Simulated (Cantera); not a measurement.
Source: NASA polynomial tables (part measured, part estimated), evaluated in Cantera. Values are per mole of reaction as written; species without (g) are pure solids or liquids, kept so even where they would boil at 1 bar.

NO(g) + Li₂O = NO₂(g) + 2 Li, with ΔH° = 541.6 kJ and ΔS° = 49.7 J/K at 300 K.

Q: How far is the shortcut ΔG° ≈ ΔH°(300 K) − T·ΔS°(300 K) from the full temperature-dependent value at 698, 798, 898, 998, 1098, 1198, 1298, 1398, 1498, 1598, 1698 K?

A: 
```json
[
 {"T (K)": "698", "shortcut (kJ)": "506.9", "full (kJ)": "503.2", "difference (kJ)": "3.7", "difference in log10 K": "-0.27", "condensed phases": "Li₂O(s), Li(l)"},
 {"T (K)": "798", "shortcut (kJ)": "501.9", "full (kJ)": "496.8", "difference (kJ)": "5.1", "difference in log10 K": "-0.33", "condensed phases": "Li₂O(s), Li(l)"},
 {"T (K)": "898", "shortcut (kJ)": "497.0", "full (kJ)": "490.5", "difference (kJ)": "6.5", "difference in log10 K": "-0.38", "condensed phases": "Li₂O(s), Li(l)"},
 {"T (K)": "998", "shortcut (kJ)": "492.0", "full (kJ)": "484.2", "difference (kJ)": "7.8", "difference in log10 K": "-0.41", "condensed phases": "Li₂O(s), Li(l)"},
 {"T (K)": "1098", "shortcut (kJ)": "487.0", "full (kJ)": "477.6", "difference (kJ)": "9.5", "difference in log10 K": "-0.45", "condensed phases": "Li₂O(s), Li(l)"},
 {"T (K)": "1198", "shortcut (kJ)": "482.0", "full (kJ)": "471.5", "difference (kJ)": "10.6", "difference in log10 K": "-0.46", "condensed phases": "Li₂O(s), Li(l)"},
 {"T (K)": "1298", "shortcut (kJ)": "477.1", "full (kJ)": "465.5", "difference (kJ)": "11.6", "difference in log10 K": "-0.47", "condensed phases": "Li₂O(s), Li(l)"},
 {"T (K)": "1398", "shortcut (kJ)": "472.1", "full (kJ)": "459.6", "difference (kJ)": "12.5", "difference in log10 K": "-0.47", "condensed phases": "Li₂O(s), Li(l)"},
 {"T (K)": "1498", "shortcut (kJ)": "467.1", "full (kJ)": "453.9", "difference (kJ)": "13.2", "difference in log10 K": "-0.46", "condensed phases": "Li₂O(s), Li(l)"},
 {"T (K)": "1598", "shortcut (kJ)": "462.1", "full (kJ)": "448.3", "difference (kJ)": "13.9", "difference in log10 K": "-0.45", "condensed phases": "Li₂O(s), Li(l)"},
 {"T (K)": "1698", "shortcut (kJ)": "457.2", "full (kJ)": "442.7", "difference (kJ)": "14.4", "difference in log10 K": "-0.44", "condensed phases": "Li₂O(s), Li(l)"}
]
```
The shortcut ignores heat capacities and the phase changes listed.
